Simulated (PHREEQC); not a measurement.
Synthetic water in mg/L, 20 °C, pH 3.28, pe 10.1: Na 46.8; K 2.45e-06; Ca 22.3; Mg 25.3; Cl 35.2; S(6) as SO4 246; Ba 0.893; O(0) (dissolved oxygen) 0.238.

Valence states are taken as typed.

Equilibrium calculation in PHREEQC: ion-association model, phreeqc.dat.

```
quantity                     before     after
-------------------------  --------  --------
ionic strength (mol/kgw)    0.00892    0.0106
SO4-2 (mol/kgw)             0.00220   0.00208
Mg+2 (mol/kgw)             0.000858  0.000875
MgSO4 (mol/kgw)            0.000183  0.000166
CaSO4 (mol/kgw)             8.33e-5  0.000226
SI of Gypsum (CaSO4:2H2O)     -1.73     -1.30
SI of Halite (NaCl)           -7.35     -7.35
```

Problem. What was changed between the two runs?
A. all concentrations times 4 at the same typed pH
B. Na from 46.8 to 140 mg/L
C. Ca from 22.3 to 66.9 mg/L

Solution. C, Ca from 22.3 to 66.9 mg/L

No solid was allowed to form. Some of these states are supersaturated (in Barite, for instance).
